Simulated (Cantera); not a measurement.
What does this Cantera script print?

```python
import numpy as np
import cantera as ct

gas_names = """
    NH3 H
""".split()
cond_names = """
    Cr2N(s) CrN(s) Cr(cr) Cr(L)
""".split()


# ... load() reads the species with a 1 bar reference pressure and builds the phases ...
species = {s.name: s for s in load("nasa_gas.yaml", gas_names) + load("nasa_condensed.yaml", cond_names)}
# Each term lists the table entries of one substance; the one whose range holds T is used.
reactions = {
    'Cr2N = CrN + Cr':
        [(-1, ['Cr2N(s)']), (1, ['CrN(s)']), (1, ['Cr(cr)', 'Cr(L)'])],
    'Cr2N + NH3(g) = 2 CrN + 3 H(g)':
        [(-1, ['Cr2N(s)']), (-1, ['NH3']), (2, ['CrN(s)']), (3, ['H'])],
}


def pick(names, T):
    return next(species[n] for n in names if species[n].thermo.min_temp <= T <= species[n].thermo.max_temp)


results = []
for label, terms in reactions.items():
    print(label)
    print("     T/K   dH/kJ  dS/(J/K)   dG/kJ   log10 K")
    for T in [300, 525, 625, 725, 825, 925, 1025, 1125, 1225, 1325, 1425, 1525]:
        used = [(nu, pick(names, T)) for nu, names in terms]
        dH = sum(nu * s.thermo.h(T) for nu, s in used) / 1e6
        dS = sum(nu * s.thermo.s(T) for nu, s in used) / 1e3
        dG = dH - T * dS / 1e3
        logK = -dG * 1e6 / (ct.gas_constant * T * np.log(10))
        results.append((label, T, dH, dS, dG, logK, [s.name for _, s in used]))
        print(f"{T:8g} {dH:8.1f} {dS:8.1f} {dG:8.1f} {logK:8.2f}")
```

It prints:

```
Cr2N = CrN + Cr
     T/K   dH/kJ  dS/(J/K)   dG/kJ   log10 K
     300      8.3     -4.0      9.5    -1.65
     525      8.7     -2.7     10.1    -1.01
     625      8.5     -3.0     10.4    -0.87
     725      8.3     -3.4     10.7    -0.77
     825      7.9     -3.8     11.1    -0.70
     925      7.5     -4.3     11.5    -0.65
    1025      6.9     -4.9     11.9    -0.61
    1125      6.3     -5.4     12.4    -0.58
    1225      5.7     -6.0     13.0    -0.55
    1325      5.1     -6.5     13.6    -0.54
    1425      4.4     -7.0     14.3    -0.52
    1525      3.7     -7.4     15.0    -0.51
Cr2N + NH3(g) = 2 CrN + 3 H(g)
     T/K   dH/kJ  dS/(J/K)   dG/kJ   log10 K
     300    591.0    161.3    542.6   -94.47
     525    602.1    189.5    502.6   -50.01
     625    606.0    196.3    483.3   -40.39
     725    609.5    201.4    463.4   -33.39
     825    612.6    205.4    443.1   -28.05
     925    615.2    208.5    422.4   -23.85
    1025    617.5    210.8    401.4   -20.45
    1125    619.4    212.6    380.2   -17.65
    1225    620.9    213.9    358.9   -15.30
    1325    622.1    214.8    337.5   -13.30
    1425    623.0    215.5    315.9   -11.58
    1525    623.6    215.9    294.4   -10.08
```

Cantera with NASA thermochemical tables; ideal gases at 1 bar, condensed phases pure. Condensed species are held in their standard states even where they would react or evaporate.
